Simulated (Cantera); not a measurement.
Charge: 1 mol Si, 3.8 mol Br2, equilibrated at 1.10 mbar.

Method: chemical equilibrium by Gibbs-energy minimisation in Cantera with the NASA 1993 tables (ideal gas, pure condensed phases). Candidate condensed phases: Br2, Si; 9 gas species. The tables' values for SiBr3 are old estimates; treat these amounts as uncertain. Equilibrium is a limit: real reactors are often held back by kinetics, nucleation or transport.

x: gas mole fraction; nothing condenses.

```
T (K)        x Br       x Br2     x SiBr4     x SiBr2   x SiBr3
-----  ----------  ----------  ----------  ----------  --------
900        0.0366       0.613       0.351    3.80e-12   4.80e-8
1000        0.127       0.539       0.334    7.31e-10   9.97e-7
1100   (withheld)  (withheld)  (withheld)  (withheld)   1.24e-5
1200        0.546       0.194       0.259     3.59e-6  0.000117
1300        0.699      0.0693       0.231    0.000173  0.000979
1400        0.760  (withheld)  (withheld)  (withheld)   0.00674
1500        0.807     0.00802      0.0964      0.0696    0.0188
```

Fill in the missing entries.


- 1100, x Br: 0.314
- 1100, x Br2: 0.385
- 1100, x SiBr4: 0.301
- 1100, x SiBr2: 6.28e-8
- 1400, x Br2: 0.0222
- 1400, x SiBr4: 0.205
- 1400, x SiBr2: 0.00603
